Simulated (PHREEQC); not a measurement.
Solution (25 °C): 7.35 mmol/kgw HF, 13 mmol/kgw NH4HF2, 4 mmol/kgw (NH4)2SiF6 and 0.33 mmol/kgw H3PO4. Closed to the air; pH follows from the charge balance.

Model: ion-association model, phreeqc.dat, run in PHREEQC.

Task: Give the saturation index SI = log(IAP/K) of Quartz (SiO2), Chalcedony (SiO2), before anything precipitates. Which could form?

Result: Quartz -5.32; Chalcedony -5.75. All of them are undersaturated. (pH 2.95.)

SiF6-2 is the database's only silicon fluoride.
